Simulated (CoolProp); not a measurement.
A simple Rankine cycle with R1234ze(E): condensing at 330.15 K, boiler at 2.61 MPa, turbine inlet 405.8 K, turbine efficiency 0.6, pump efficiency 0.6, no recuperator. Each further row changes one setting.

Values from CoolProp's reference Helmholtz-energy equation of state, Thol 2016.

```
case                             thermal efficiency (%)  net work (kJ/kg)  heat in (kJ/kg)  turbine exit temperature (K)  volume ratio over the turbine
-------------------------------  ----------------------  ----------------  ---------------  ----------------------------  -----------------------------
as stated                                             …                 …              205                         381.6                           2.36
condensing temperature 322.15 K                     5.2              11.3              217                         376.6                           2.91
boiler pressure 1.83 MPa                              …              5.49              215                         394.0                              …
turbine efficiency 0.5                              3.4              6.90              205                             …                           2.38
```

**Question.** Complete the blanks.

**Answer.** 
- as stated, thermal efficiency (%): 4.3
- as stated, net work (kJ/kg): 8.73
- boiler pressure 1.83 MPa, thermal efficiency (%): 2.6
- boiler pressure 1.83 MPa, volume ratio over the turbine: 1.58
- turbine efficiency 0.5, turbine exit temperature (K): 383.3
